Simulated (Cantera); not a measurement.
Input (Python, Cantera):

```python
import numpy as np
import cantera as ct

gas = ct.Solution("gri30.yaml")
gas.TPX = 325, 2000000, {'C2H6': 1, 'O2': 3.18, 'N2': 12}
inlet = ct.Reservoir(gas, clone=True)
gas.equilibrate("HP")  # start burning
reactor = ct.IdealGasConstPressureReactor(gas, energy="on", clone=False)
exhaust = ct.Reservoir(gas, clone=True)
tau = [0.37, 0.12, 0.038, 0.012, 0.0039, 0.0013, 0.0004, 0.00013, 4.2e-05][0]
for a, b in ((inlet, reactor), (reactor, exhaust)):
    ct.MassFlowController(a, b, mdot=lambda t: reactor.mass / tau)
net = ct.ReactorNet([reactor])
show = ['C2H6', 'O2', 'OH', 'HCN', 'H2O2', 'C2H', 'H']

rows = []
print(f"{'tau/s':>10s}{'T/K':>9s}" + "".join(f"{s:>11s}" for s in show))
for tau in [0.37, 0.12, 0.038, 0.012, 0.0039, 0.0013, 0.0004, 0.00013, 4.2e-05]:
    net.initial_time = 0.0
    net.advance(30 * tau)
    before = gas.X
    net.advance(40 * tau)
    drift = np.max(np.abs(gas.X - before) / (gas.X + 1e-9))
    rows.append([gas.T, *gas[show].X, drift])
    print(f"{tau:10.3e}{gas.T:9.1f}" + "".join(f"{x:11.3e}" for x in gas[show].X))
```

Result:

```
     tau/s      T/K       C2H6         O2         OH        HCN       H2O2        C2H          H
 3.700e-01   2294.0  1.189e-08  6.980e-05  5.868e-04  1.181e-07  2.681e-08  4.421e-10  2.120e-04
 1.200e-01   2293.5  3.634e-08  8.619e-05  6.114e-04  3.298e-07  2.954e-08  1.356e-09  2.212e-04
 3.800e-02   2292.2  1.120e-07  1.328e-04  6.774e-04  8.696e-07  3.745e-08  4.213e-09  2.462e-04
 1.200e-02   2289.0  3.364e-07  2.512e-04  8.262e-04  1.961e-06  5.829e-08  1.273e-08  3.037e-04
 3.900e-03   2282.8  9.459e-07  5.132e-04  1.096e-03  3.672e-06  1.061e-07  3.528e-08  4.125e-04
 1.300e-03   2271.5  2.509e-06  1.044e-03  1.501e-03  6.074e-06  2.018e-07  8.832e-08  5.905e-04
 4.000e-04   2250.4  7.007e-06  2.175e-03  2.065e-03  9.756e-06  3.894e-07  2.151e-07  8.817e-04
 1.300e-04   2216.5  1.897e-05  4.246e-03  2.619e-03  1.478e-05  6.911e-07  4.594e-07  1.262e-03
 4.200e-05   2156.7  5.785e-05  8.519e-03  2.856e-03  2.160e-05  1.250e-06  9.159e-07  1.633e-03
```

Detailed kinetics in Cantera: GRI-Mech 3.0 (53 species, 325 reactions). The pressure lies above the range GRI-Mech 3.0 was tuned for (to about 10 atm).
